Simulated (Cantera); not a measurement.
Input: 1 mol Si, 8.8 mol HBr, equilibrated at 1200 °C and 13.3 mbar.

Cantera equilibrium calculation (NASA polynomials, part measured and part estimated; ideal gas, pure solids and liquids). Candidate condensed phases: Br₂, Si; 19 gas species. The tables' values for SiBr₃ are old estimates; treat these amounts as uncertain. The numbers say what is thermodynamically allowed, not how fast it happens.

Base state: HBr 0.703, H₂ 0.159, SiBr₂ 0.0788, SiBr₄ 0.0268, Br 0.0216, SiBr₃ 0.0101, SiHBr₃ 0.000355, Br₂ 9.29e-5 (mole fractions); condensed: gas only.

**Question.** What changes in the equilibrium state with this change: temperature from 1200 °C to 1250 °C?

**Answer.** 
| species | before | after |
|---|---|---|
| HBr | 0.703 | 0.702 |
| H₂ | 0.159 | 0.151 |
| SiBr₂ | 0.0788 | 0.0895 |
| Br | 0.0216 | 0.0334 |
| SiBr₄ | 0.0268 | 0.0154 |
| SiBr₃ | 0.0101 | 0.00888 |
| H | 4.37e-5 | 7.77e-5 |
| SiHBr₃ | 0.000355 | 0.000233 |
